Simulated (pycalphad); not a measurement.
An equivalent pycalphad script:

```python
from pycalphad import Database, equilibrium, calculate, variables as v
import numpy as np
db = Database('COST507.tdb')
comps = ['MN', 'SI', 'VA']
phases = ['BCC_A2', 'CBCC_A12', 'CUB_A13', 'DIAMOND_A4', 'FCC_A1', 'LIQUID', 'MN11SI19', 'MN3SI', 'MN5SI3', 'MN6SI', 'MN9SI2', 'MNSI']
eq = equilibrium(db, comps, phases, {v.X('SI'): 0.774, v.T: np.arange(2350, 499, -40), v.P: 101325, v.N: 1}, output=['HM', 'SM'])
```

All values are pycalphad results on the COST 507 light-alloy database (1999) (1 atm), not direct measurements. No gas phase is included, though pure Mn would boil below 2350 K. These are 1990s assessments: newer ones move some temperatures and phases. Amounts are mole fractions of atoms. Kinetics are ignored, which matters at the lower temperatures.

Results at three of the temperatures:

```
T = 2230.00 K, P = 101325 Pa, N = 1 mol of atoms
G = -151196 J/mol, H = 81002 J/mol, S = 104.12 J/(mol K)  (SER reference)
chemical potentials (J/mol): Mn -236619, Si -126253
phase             fraction      x(Mn)      x(Si)
LIQUID              1.0000     0.2260     0.7740
```

```
T = 1830.00 K, P = 101325 Pa, N = 1 mol of atoms
G = -110766 J/mol, H = 68243 J/mol, S = 97.82 J/(mol K)  (SER reference)
chemical potentials (J/mol): Mn -193827, Si -86513
phase             fraction      x(Mn)      x(Si)
LIQUID              1.0000     0.2260     0.7740
```

```
T = 1150.00 K, P = 101325 Pa, N = 1 mol of atoms
G = -56956 J/mol, H = 7811 J/mol, S = 56.32 J/(mol K)  (SER reference)
chemical potentials (J/mol): Mn -122679, Si -37765
phase             fraction      x(Mn)      x(Si)
MN11SI19            0.6164     0.3667     0.6333
DIAMOND_A4          0.3836       none     1.0000
```

Changes of the phase set, refined by bisection:

```tsv
T (K)	phases above	phases below
1544.6	liquid	diamond (Si) + liquid
1417.1	diamond (Si) + liquid	diamond (Si) + MN11SI19
```

Database names, with the compositions (at.%) that they take in these runs: MN11SI19: Si 63 Mn 37. DIAMOND_A4 is diamond (Si). An entry "none" or "no" means that the model of the phase leaves that element out.
